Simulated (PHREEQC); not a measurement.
PHREEQC input (ion-association model, phreeqc.dat):

```
SOLUTION 1
  temp 25
  units mmol/kgw
  pH 7 charge
  P 42
  Na 84
END
```

Output:

```
Initial solution 1.

-----------------------------Solution composition------------------------------

	Elements           Molality       Moles

	Na                8.400e-02   8.400e-02
	P                 4.200e-02   4.200e-02

----------------------------Description of solution----------------------------

                                       pH  =   9.248      Charge balance
                                       pe  =   4.000
    Specific Conductance (µS/cm,  25°C)  = 6144
                        Density (g/cm³)  =   1.00267
                               Volume (L)  =   1.00329
                        Activity of water  =   0.998
                 Ionic strength (mol/kgw)  =   1.217e-01
                       Mass of water (kg)  =   1.000e+00
                 Total alkalinity (eq/kg)  =   4.200e-02
                       Temperature (°C)  =  25.00
                  Electrical balance (eq)  =   8.235e-12
 Percent error, 100*(Cat-|An|)/(Cat+|An|)  =   0.00
                               Iterations  =   9
                                  Total H  = 1.110545e+02
                                  Total O  = 5.567424e+01

----------------------------Distribution of species----------------------------

                                               Log       Log       Log    mole V
   Species          Molality    Activity  Molality  Activity     Gamma  cm³/mol

   OH-             2.395e-05   1.788e-05    -4.621    -4.748    -0.127     -3.68
   H+              6.911e-10   5.649e-10    -9.160    -9.248    -0.088      0.00
   H2O             5.551e+01   9.979e-01     1.744    -0.001     0.000     18.07
H(0)          4.394e-30
   H2              2.197e-30   2.259e-30   -29.658   -29.646     0.012     28.61
Na            8.400e-02
   Na+             8.179e-02   6.330e-02    -1.087    -1.199    -0.111     -1.05
   NaHPO4-         2.215e-03   1.719e-03    -2.655    -2.765    -0.110     42.25
   NaOH            1.101e-16   1.132e-16   -15.958   -15.946     0.012     (0)
O(0)          1.582e-33
   O2              7.908e-34   8.133e-34   -33.102   -33.090     0.012     30.40
P             4.200e-02
   HPO4-2          3.948e-02   1.393e-02    -1.404    -1.856    -0.452      7.91
   NaHPO4-         2.215e-03   1.719e-03    -2.655    -2.765    -0.110     42.25
   H2PO4-          1.633e-04   1.268e-04    -3.787    -3.897    -0.110     33.64
   PO4-3           1.393e-04   1.112e-05    -3.856    -4.954    -1.098    -20.67
   H3PO4           1.025e-11   1.054e-11   -10.989   -10.977     0.012     47.41

------------------------------Saturation indices-------------------------------

  Phase               SI** log IAP   log K(298 K,   1 atm)

  H2(g)           -26.54    -29.65   -3.10  H2
  H2O(g)           -1.50     -0.00    1.50  H2O
  O2(g)           -30.20    -33.09   -2.89  O2

**For a gas, SI = log10(fugacity). Fugacity = pressure * phi / 1 atm.
  For ideal gases, phi = 1.
```

This is a speciation only: nothing precipitates in the calculation. Rows of some solids may be left out of the saturation table. The pe isn't typed and stays at its default of 4, so the indices of metals, sulfur and redox gases mean little.
